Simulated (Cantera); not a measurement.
What does this Cantera script print?

```python
import numpy as np
import cantera as ct

gas = ct.Solution("gri30.yaml")
gas.TPX = 1175, 450000, {'C2H4': 0.0038, 'O2': 0.0079, 'N2': 1}
reactor = ct.IdealGasConstPressureReactor(gas, energy="off", clone=False)
net = ct.ReactorNet([reactor])
net.rtol, net.atol = 1e-08, 1e-18
show = ['C2H4', 'O2', 'CH4', 'CH2O', 'CO', 'NO']
times = np.geomspace(0.0005, 40, 14)

steps = ct.SolutionArray(gas, extra=["t"])
rows = []
print(f"{'t/s':>10s}{'T/K':>9s}{'P/Pa':>11s}" + "".join(f"{s:>11s}" for s in show))
for t in times:
    while net.time < t:
        t_next = net.step()
        steps.append(gas.state, t=t_next)
    rows.append([np.interp(t, steps.t, y) for y in (steps.T, steps.P, *steps(*show).X.T)])
    print(f"{t:10.3e}{rows[-1][0]:9.1f}{rows[-1][1]:11.4g}" + "".join(f"{x:11.3e}" for x in rows[-1][2:]))
rate = np.gradient(steps.T, steps.t)
print("integrator steps:", len(steps.t))
if steps.T.max() > steps.T[0] + 200:
    print(f"time of steepest temperature rise: {steps.t[rate.argmax()]:.4e} s")
gas.TPX = 1175, 450000, {'C2H4': 0.0038, 'O2': 0.0079, 'N2': 1}
gas.equilibrate("TP")
print(f"equilibrium (TP): T = {gas.T:.1f} K  " + "  ".join(f"{s} {gas[s].X[0]:.3e}" for s in show))
```

Output:

```
       t/s      T/K       P/Pa       C2H4         O2        CH4       CH2O         CO         NO
 5.000e-04   1175.0    4.5e+05  3.756e-03  7.809e-03  3.851e-11  2.262e-10  5.894e-10  4.468e-20
 1.192e-03   1175.0    4.5e+05  3.756e-03  7.808e-03  1.051e-08  6.099e-08  1.545e-07  2.270e-17
 2.840e-03   1175.0    4.5e+05  1.287e-03  4.400e-03  2.761e-04  8.779e-05  3.443e-03  2.134e-09
 6.768e-03   1175.0    4.5e+05  5.053e-04  2.692e-03  3.411e-04  3.431e-05  5.140e-03  2.619e-09
 1.613e-02   1175.0    4.5e+05  1.560e-04  1.590e-03  3.047e-04  1.268e-05  5.839e-03  3.036e-09
 3.844e-02   1175.0    4.5e+05  3.276e-05  8.175e-04  2.036e-04  4.166e-06  5.942e-03  3.559e-09
 9.161e-02   1175.0    4.5e+05  8.545e-06  3.320e-04  1.161e-04  1.201e-06  5.740e-03  4.018e-09
 2.183e-01   1175.0    4.5e+05  4.715e-06  1.209e-04  8.085e-05  3.293e-07  5.537e-03  3.870e-09
 5.203e-01   1175.0    4.5e+05  3.189e-06  4.537e-05  7.043e-05  8.354e-08  5.400e-03  3.301e-09
 1.240e+00   1175.0    4.5e+05  2.131e-06  1.736e-05  6.747e-05  2.012e-08  5.298e-03  2.639e-09
 2.955e+00   1175.0    4.5e+05  1.462e-06  6.659e-06  6.665e-05  5.219e-09  5.215e-03  2.017e-09
 7.043e+00   1175.0    4.5e+05  1.112e-06  2.514e-06  6.645e-05  1.628e-09  5.141e-03  1.492e-09
 1.678e+01   1175.0    4.5e+05  9.629e-07  8.829e-07  6.641e-05  6.019e-10  5.070e-03  1.068e-09
 4.000e+01   1175.0    4.5e+05  9.293e-07  2.318e-07  6.641e-05  2.384e-10  4.987e-03  6.921e-10
integrator steps: 2471
equilibrium (TP): T = 1175.0 K  C2H4 9.700e-18  O2 2.211e-17  CH4 3.761e-10  CH2O 2.636e-11  CO 3.677e-03  NO 1.856e-12
```

Computed with Cantera and GRI-Mech 3.0 (53 species, 325 reactions). GRI-Mech 3.0 was tuned for natural gas; its chemistry of ethylene as a main component is partial and can be far from experiment.
